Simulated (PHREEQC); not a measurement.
Part of a PHREEQC output (ion-association model, wateq4f.dat) (species under 1e-09 mol/kgw left out):

```
Initial solution 1.

-----------------------------Solution composition------------------------------

	Elements           Molality       Moles

	Ba                5.600e-02   5.600e-02
	Br                1.120e-01   1.120e-01
	F                 7.314e-02   7.314e-02
	N(-3)             1.400e-04   1.400e-04

----------------------------Description of solution----------------------------

                                       pH  =   2.171      Charge balance
                                       pe  =   4.000
                        Activity of water  =   0.996
                 Ionic strength (mol/kgw)  =   1.766e-01
                       Mass of water (kg)  =   1.000e+00
                 Total alkalinity (eq/kg)  =  -7.300e-02
                       Temperature (°C)  =  25.00
                  Electrical balance (eq)  =   1.138e-13
 Percent error, 100*(Cat-|An|)/(Cat+|An|)  =   0.00
                               Iterations  =   8
                                  Total H  = 1.110860e+02
                                  Total O  = 5.550622e+01

----------------------------Distribution of species----------------------------

                                               Log       Log       Log    mole V
   Species          Molality    Activity  Molality  Activity     Gamma  cm³/mol

   H+              8.414e-03   6.752e-03    -2.075    -2.171    -0.096      0.00
   H2O             5.551e+01   9.959e-01     1.744    -0.002     0.000     18.07
Ba            5.600e-02
   Ba+2            5.600e-02   1.742e-02    -1.252    -1.759    -0.507     (0)
Br            1.120e-01
   Br-             1.120e-01   8.420e-02    -0.951    -1.075    -0.124     (0)
F             7.314e-02
   HF              4.974e-02   5.180e-02    -1.303    -1.286     0.018     (0)
   F-              7.135e-03   5.116e-03    -2.147    -2.291    -0.144     (0)
   H2F2            6.715e-03   6.993e-03    -2.173    -2.155     0.018     (0)
   HF2-            1.418e-03   1.017e-03    -2.848    -2.993    -0.144     (0)
N(-3)         1.400e-04
   NH4+            1.400e-04   1.053e-04    -3.854    -3.978    -0.124     (0)

------------------------------Saturation indices-------------------------------

  Phase               SI** log IAP   log K(298 K,   1 atm)

  BaF2             -0.58     -6.34   -5.76  BaF2
  H2(g)           -12.34    -15.49   -3.15  H2
  H2O(g)           -1.51     -0.00    1.51  H2O
  NH3(g)          -12.82    -11.05    1.77  NH3
  O2(g)           -58.51    -61.40   -2.89  O2

**For a gas, SI = log10(fugacity). Fugacity = pressure * phi / 1 atm.
  For ideal gases, phi = 1.
```

Q: What share of the F does its main species hold, and what mean charge does dissolved F carry?

A: HF holds 68 % of the F; over all its species the charge per F is -0.12.

Precipitation was switched off in this run. wateq4f.dat counts part of the HF as a dimer, H2F2, which phreeqc.dat doesn't know; its constant is uncertain. Rows of some solids may be left out of the saturation table. The pe isn't typed and stays at its default of 4, so the indices of metals, sulfur and redox gases mean little.
